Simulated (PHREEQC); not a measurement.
Na2CO3 is added in steps, without added water, to 1 kg of water holding 0.0038 mol/kgw CsOH, 1.8e-05 mol/kgw H4SiO4 and 0.00018 mol/kgw K2CO3, at 20 °C. O2 is buffered at 0.21 atm. No CO2 enters from the air. Solids allowed: Quartz, Nahcolite, Natron. Others were left out.

Base run: PHREEQC, ion-association model, wateq4f.dat. Each further column changes one thing. The table gives NaCO3- (mol/kgw).

```csv
Na2CO3 added (mol),base,H4SiO4 from 1.8e-05 to 1.62e-05 mol/kgw,K2CO3 from 0.00018 to 0.0018 mol/kgw,no solid may form
0,0,0,0,0
0.000475,6.23e-6,6.23e-6,1.95e-5,6.23e-6
0.00095,2.06e-5,2.06e-5,4.56e-5,2.06e-5
0.001425,4.22e-5,4.22e-5,7.77e-5,4.22e-5
0.0019,7.03e-5,7.03e-5,0.000116,7.03e-5
0.002375,0.000104,0.000104,0.000159,0.000104
0.00285,0.000144,0.000144,0.000207,0.000144
0.003325,0.000189,0.000189,0.000260,0.000189
0.0038,0.000239,0.000239,0.000317,0.000239
```
